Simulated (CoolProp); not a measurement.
A single-stage vapour-compression cycle with the fluid: evaporating at 298.15 K (dew point), condensing at 319.15 K (bubble point), superheat 5 K, subcooling 5 K, compressor efficiency 0.75, no pressure losses. The same conditions are run with several fluids, on thermodynamics alone (safety and materials aside).

Values from CoolProp's reference Helmholtz-energy equation of state of each fluid (cyclohexane: Zhou 2014; R134a: Tillner-Roth 1994; R1132(E): Akasaka 2024; 1-butene: Lemmon 2005; 1,2-dichloroethane: Thol 2015; neopentane: Lemmon 2006).

```
fluid               cooling COP  pressure ratio  discharge temperature (K)  refrigerating effect (kJ/kg)  volumetric capacity (kJ/m³)
------------------  -----------  --------------  -------------------------  ----------------------------  ---------------------------
cyclohexane                10.3            2.39                      329.9                           369                          161
R134a                      9.70            1.79                      329.5                           ___                         5010
R1132(E)                    ___            1.66                      335.6                           ___                        10200
1-butene                   10.1             ___                      328.0                           331                         2380
1,2-dichloroethane         10.3            2.52                      342.1                           338                          140
neopentane                 10.1            1.86                      321.5                           274                         1430
```

Question: What belongs in the gaps?

Answer: 
- R134a, refrigerating effect (kJ/kg): 160
- R1132(E), cooling COP: 9.01
- R1132(E), refrigerating effect (kJ/kg): 190
- 1-butene, pressure ratio: 1.81
